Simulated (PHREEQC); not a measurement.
PHREEQC input (Pitzer model, pitzer.dat):

```
SOLUTION 1
  temp 20
  units mol/kgw
  pH 7 charge
  K 0.076
  Cl 5e-05
  Li 5e-05
END
```

Output (species under 1e-12 mol/kgw left out):

```
Initial solution 1.

-----------------------------Solution composition------------------------------

	Elements           Molality       Moles

	Cl                5.000e-05   5.000e-05
	K                 7.600e-02   7.600e-02
	Li                5.000e-05   5.000e-05

----------------------------Description of solution----------------------------

                                       pH  =  12.957      Charge balance
                                       pe  =   4.000
    Specific Conductance (µS/cm,  20°C)  = 15592
                        Density (g/cm³)  =   1.00208
                               Volume (L)  =   1.00218
                        Activity of water  =   0.997
                 Ionic strength (mol/kgw)  =   7.605e-02
                       Mass of water (kg)  =   1.000e+00
                 Total alkalinity (eq/kg)  =   7.600e-02
                       Temperature (°C)  =  20.00
                  Electrical balance (eq)  =  -6.356e-11
 Percent error, 100*(Cat-|An|)/(Cat+|An|)  =  -0.00
                               Iterations  =  14
                         Gamma iterations  =   3
                      Osmotic coefficient  =   0.94346
                         Density of water  =   0.99820
                                  Total H  = 1.110884e+02
                                  Total O  = 5.558222e+01

----------------------------Distribution of species----------------------------

                                                    MacInnes  MacInnes
                                MacInnes       Log       Log       Log    mole V
   Species          Molality    Activity  Molality  Activity     Gamma  cm³/mol

   OH-             7.600e-02   6.185e-02    -1.119    -1.209    -0.089     -4.03
   H2O             5.551e+01   9.974e-01     1.744    -0.001     0.000     18.05
Cl            5.000e-05
   Cl-             5.000e-05   3.940e-05    -4.301    -4.405    -0.103     18.13
K             7.600e-02
   K+              7.600e-02   6.079e-02    -1.119    -1.216    -0.097      9.03
Li            5.000e-05
   Li+             5.000e-05   3.856e-05    -4.301    -4.414    -0.113     -1.05

------------------------------Saturation indices-------------------------------

  Phase               SI** log IAP   log K(293 K,   1 atm)

  H2O(g)           -1.63     -0.00    1.63  H2O
  Sylvite          -6.47     -5.62    0.84  KCl

**For a gas, SI = log10(fugacity). Fugacity = pressure * phi / 1 atm.
  For ideal gases, phi = 1.
```

Precipitation was switched off in this run. Complexes and solids missing from the database can't appear. Rows of some solids may be left out of the saturation table. The pe isn't typed and stays at its default of 4, so the indices of metals, sulfur and redox gases mean little.
